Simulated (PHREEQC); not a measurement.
Solution A (0.035 mol KH2PO4, 0.00012 mol KOH and 0.048 mol NaCl per kg of water) is mixed with solution B (0.2 mol (CH3)4NF and 4e-05 mol Na2S per kg of water) at 20 °C; shares are by mass of water, 1 kg in all. No oxygen is let in. The system is closed to CO2. The run lets Halite, Sylvite precipitate or redissolve, and no other solid.

Computed with PHREEQC (ion-association model, phreeqc.dat).

```json
[
 {"share of solution B": "0", "pH": "4.70", "HS- (mol/kgw)": "0", "H2PO4- (mol/kgw)": "0.0347", "H2S (mol/kgw)": "0"},
 {"share of solution B": "0.05", "pH": "4.88", "HS- (mol/kgw)": "1.92e-8", "H2PO4- (mol/kgw)": "0.0329", "H2S (mol/kgw)": "1.98e-6"},
 {"share of solution B": "0.1", "pH": "4.98", "HS- (mol/kgw)": "4.91e-8", "H2PO4- (mol/kgw)": "0.0311", "H2S (mol/kgw)": "3.95e-6"},
 {"share of solution B": "0.15", "pH": "5.06", "HS- (mol/kgw)": "8.85e-8", "H2PO4- (mol/kgw)": "0.0293", "H2S (mol/kgw)": "5.91e-6"},
 {"share of solution B": "0.2", "pH": "5.12", "HS- (mol/kgw)": "1.37e-7", "H2PO4- (mol/kgw)": "0.0275", "H2S (mol/kgw)": "7.86e-6"},
 {"share of solution B": "0.25", "pH": "5.18", "HS- (mol/kgw)": "1.96e-7", "H2PO4- (mol/kgw)": "0.0257", "H2S (mol/kgw)": "9.80e-6"},
 {"share of solution B": "0.3", "pH": "5.23", "HS- (mol/kgw)": "2.66e-7", "H2PO4- (mol/kgw)": "0.0239", "H2S (mol/kgw)": "1.17e-5"},
 {"share of solution B": "0.35", "pH": "5.28", "HS- (mol/kgw)": "3.48e-7", "H2PO4- (mol/kgw)": "0.0222", "H2S (mol/kgw)": "(withheld)"},
 {"share of solution B": "0.4", "pH": "5.32", "HS- (mol/kgw)": "4.44e-7", "H2PO4- (mol/kgw)": "0.0204", "H2S (mol/kgw)": "1.56e-5"},
 {"share of solution B": "0.45", "pH": "(withheld)", "HS- (mol/kgw)": "5.56e-7", "H2PO4- (mol/kgw)": "0.0186", "H2S (mol/kgw)": "1.74e-5"},
 {"share of solution B": "0.5", "pH": "5.41", "HS- (mol/kgw)": "6.87e-7", "H2PO4- (mol/kgw)": "0.0169", "H2S (mol/kgw)": "1.93e-5"},
 {"share of solution B": "0.55", "pH": "5.46", "HS- (mol/kgw)": "8.41e-7", "H2PO4- (mol/kgw)": "0.0151", "H2S (mol/kgw)": "2.12e-5"},
 {"share of solution B": "0.6", "pH": "5.51", "HS- (mol/kgw)": "1.02e-6", "H2PO4- (mol/kgw)": "0.0134", "H2S (mol/kgw)": "2.30e-5"},
 {"share of solution B": "0.65", "pH": "5.56", "HS- (mol/kgw)": "1.24e-6", "H2PO4- (mol/kgw)": "0.0116", "H2S (mol/kgw)": "2.48e-5"},
 {"share of solution B": "0.7", "pH": "5.61", "HS- (mol/kgw)": "1.52e-6", "H2PO4- (mol/kgw)": "0.00991", "H2S (mol/kgw)": "2.65e-5"},
 {"share of solution B": "0.75", "pH": "(withheld)", "HS- (mol/kgw)": "1.86e-6", "H2PO4- (mol/kgw)": "0.00819", "H2S (mol/kgw)": "2.81e-5"},
 {"share of solution B": "0.8", "pH": "5.74", "HS- (mol/kgw)": "2.31e-6", "H2PO4- (mol/kgw)": "0.00648", "H2S (mol/kgw)": "2.97e-5"},
 {"share of solution B": "0.85", "pH": "5.82", "HS- (mol/kgw)": "2.95e-6", "H2PO4- (mol/kgw)": "0.00478", "H2S (mol/kgw)": "3.10e-5"},
 {"share of solution B": "0.9", "pH": "(withheld)", "HS- (mol/kgw)": "3.99e-6", "H2PO4- (mol/kgw)": "0.00310", "H2S (mol/kgw)": "3.20e-5"},
 {"share of solution B": "0.95", "pH": "6.13", "HS- (mol/kgw)": "6.23e-6", "H2PO4- (mol/kgw)": "0.00145", "H2S (mol/kgw)": "3.18e-5"},
 {"share of solution B": "1", "pH": "9.62", "HS- (mol/kgw)": "3.99e-5", "H2PO4- (mol/kgw)": "0", "H2S (mol/kgw)": "6.61e-8"}
]
```

**Question.** Complete the blanks.

**Answer.** 
- 0.35, H2S (mol/kgw): 1.37e-5
- 0.45, pH: 5.37
- 0.75, pH: 5.67
- 0.9, pH: 5.94

(CH3)4N+ isn't in the database: it is added as a free cation with an ion size of 4 Å.
